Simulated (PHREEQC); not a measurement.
Dissolve 1.6 mmol/kgw K2CO3, 0.012 mmol/kgw H4SiO4 and 0.046 mmol/kgw KH2PO4 at 25 °C. Closed to the air; pH follows from the charge balance.

The numbers come from PHREEQC with the ion-association model, phreeqc.dat.

Problem. Give the saturation index SI = log(IAP/K) of SiO2(a) (SiO2), Quartz (SiO2), before anything precipitates. Which could form?

Solution. SiO2(a) -3.07; Quartz -1.80. All of them are undersaturated. (pH 10.60.)
